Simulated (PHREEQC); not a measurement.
Part of a PHREEQC output (ion-association model, phreeqc.dat) (species under 1e-09 mol/kgw left out):

```
Initial solution 1.

-----------------------------Solution composition------------------------------

	Elements           Molality       Moles

	C(4)              8.300e-02   8.300e-02
	Cl                2.100e-04   2.100e-04
	Na                8.721e-02   8.721e-02

----------------------------Description of solution----------------------------

                                       pH  =   8.579      Charge balance
                                       pe  =   4.000
    Specific Conductance (µS/cm,  25°C)  = 6661
                        Density (g/cm³)  =   1.00226
                               Volume (L)  =   1.00479
                        Activity of water  =   0.997
                 Ionic strength (mol/kgw)  =   8.599e-02
                       Mass of water (kg)  =   1.000e+00
                 Total alkalinity (eq/kg)  =   8.700e-02
                       Total CO2 (mol/kg)  =   8.300e-02
                       Temperature (°C)  =  25.00
                  Electrical balance (eq)  =  -4.617e-14
 Percent error, 100*(Cat-|An|)/(Cat+|An|)  =  -0.00
                               Iterations  =   6
                                  Total H  = 1.110907e+02
                                  Total O  = 5.575487e+01

----------------------------Distribution of species----------------------------

                                               Log       Log       Log    mole V
   Species          Molality    Activity  Molality  Activity     Gamma  cm³/mol

   OH-             4.948e-06   3.825e-06    -5.306    -5.417    -0.112     -3.77
   H+              3.173e-09   2.639e-09    -8.498    -8.579    -0.080      0.00
   H2O             5.551e+01   9.972e-01     1.744    -0.001     0.000     18.07
C(4)          8.300e-02
   HCO3-           7.609e-02   6.066e-02    -1.119    -1.217    -0.098     25.13
   CO3-2           2.668e-03   1.078e-03    -2.574    -2.967    -0.394     -4.24
   NaHCO3          2.212e-03   2.256e-03    -2.655    -2.647     0.009      1.80
   NaCO3-          1.681e-03   1.328e-03    -2.774    -2.877    -0.102     -0.38
   CO2             3.539e-04   3.609e-04    -3.451    -3.443     0.009     34.43
   (CO2)2          2.344e-09   2.391e-09    -8.630    -8.621     0.009     68.87
Cl            2.100e-04
   Cl-             2.100e-04   1.633e-04    -3.678    -3.787    -0.109     18.32
Na            8.721e-02
   Na+             8.332e-02   6.613e-02    -1.079    -1.180    -0.100     -1.12
   NaHCO3          2.212e-03   2.256e-03    -2.655    -2.647     0.009      1.80
   NaCO3-          1.681e-03   1.328e-03    -2.774    -2.877    -0.102     -0.38

------------------------------Saturation indices-------------------------------

  Phase               SI** log IAP   log K(298 K,   1 atm)

  CO2(g)           -1.97     -3.44   -1.47  CO2
  H2(g)           -25.21    -28.31   -3.10  H2
  H2O(g)           -1.50     -0.00    1.50  H2O
  Halite           -6.54     -4.97    1.57  NaCl
  O2(g)           -32.88    -35.77   -2.89  O2

**For a gas, SI = log10(fugacity). Fugacity = pressure * phi / 1 atm.
  For ideal gases, phi = 1.
```

Q: What share of the Na does its main species hold, and what mean charge does dissolved Na carry?

A: Na+ holds 96 % of the Na; over all its species the charge per Na is 0.94.

No solid was allowed to form. Rows of some solids may be left out of the saturation table. The pe isn't typed and stays at its default of 4, so the indices of metals, sulfur and redox gases mean little.
